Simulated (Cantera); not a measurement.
Stirred combustor or abatement burner

A perfectly stirred reactor is fed with C₂H₆ : O₂ : N₂ = 1 : 7.95 : 29.9 (molar parts), at 683 Torr; it is adiabatic with a 575 K inlet, and is followed from long to short residence time, starting on the burning branch (τ in s: 0.039, 0.014, 0.0051, 0.0019, 0.00068, 0.00025, 9e-05, 3.3e-05, 1.2e-05, 4.3e-06).

Model: GRI-Mech 3.0 (53 species, 325 reactions), integrated in Cantera.

| τ (s) | T (K) | x C₂H₆ | x O₂ | x CH₂ | x CH₄ | x NO | x H |
|---|---|---|---|---|---|---|---|
| 0.039 | 1597 | 4.14e-6 | 0.113 | 1.94e-8 | 1.80e-7 | 4.93e-6 | 3.11e-5 |
| 0.014 | 1588 | 8.03e-6 | 0.113 | 5.36e-8 | 3.60e-7 | 3.51e-6 | 7.66e-5 |
| 0.0051 | 1572 | 1.59e-5 | 0.114 | 1.41e-7 | 8.42e-7 | 2.46e-6 | 0.000174 |
| 0.0019 | 1543 | 3.33e-5 | 0.115 | 3.50e-7 | 2.41e-6 | 1.74e-6 | 0.000353 |
| 0.00068 | 1484 | 9.10e-5 | 0.118 | 9.12e-7 | 1.11e-5 | 9.38e-7 | 0.000583 |
| 0.00025 | 575 | 0.0257 | 0.205 | <1e-12 | <1e-12 | <1e-12 | <1e-12 |
| 9.0e-5 | 575 | 0.0257 | 0.205 | <1e-12 | <1e-12 | <1e-12 | <1e-12 |
| 3.3e-5 | 575 | 0.0257 | 0.205 | <1e-12 | <1e-12 | <1e-12 | <1e-12 |
| 1.2e-5 | 575 | 0.0257 | 0.205 | <1e-12 | <1e-12 | <1e-12 | <1e-12 |
| 4.3e-6 | 575 | 0.0257 | 0.205 | <1e-12 | <1e-12 | <1e-12 | <1e-12 |
x: mole fraction; the columns are a selection and need not sum to one.
